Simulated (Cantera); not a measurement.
# Equilibrium for oxide etching and cleaning by halides: Al2O3 + BCl3 + O2

Input: 1 mol Al2O3, 3.6 mol BCl3, a varied amount of O2, at 48.0 Pa.

Method: chemical equilibrium by Gibbs-energy minimisation in Cantera with the NASA 1993 tables (ideal gas, pure condensed phases). Candidate condensed phases: Al, AlCl3, Al2O3, B, B2O3; 30 gas species. Mutual solubility and eutectic melting of coexisting phases are not modelled. The tables' values for AlCl2, BCl2 are old estimates. Condensed phases not in the tables: AlOCl, borates and borosilicate glass, alloys, solid solutions and most ternary compounds. Rates play no part.

Q: Map the stable condensed phases over T = 825, 875, 925, 975, 1025, 1075, 1125, 1175, 1225, 1275, 1325, 1375 K and n(O2) in mol = 0.23, 0.33, 0.48, 0.69, 0.98, 1.4, 2, 2.9, 4.2, 6, 8.6, 12.

A: 
```
T in K \ n(O2) in mol
         0.23 0.33 0.48 0.69 0.98  1.4    2  2.9  4.2    6  8.6   12
   1375     A    A    A    A    B    B    B    B    B    B    B    B
   1325     A    A    A    A    B    B    B    B    B    B    B    B
   1275     A    A    A    A    B    B    B    B    B    B    B    B
   1225     A    A    A    A    B    B    B    B    B    B    B    B
   1175     A    A    A    A    B    B    B    B    B    B    B    B
   1125     A    A    A    A    B    B    B    B    B    B    B    B
   1075     A    A    A    A    B    B    B    B    B    B    B    B
   1025     A    A    A    A    B    B    B    B    B    B    B    B
    975     A    A    A    B    B    B    B    B    B    B    B    B
    925     A    A    B    B    B    B    B    B    B    B    B    B
    875     A    B    B    B    B    B    B    B    B    B    B    B
    825     B    B    B    B    B    B    B    B    B    B    B    B
```
A: B2O3; B: Al2O3 + B2O3.
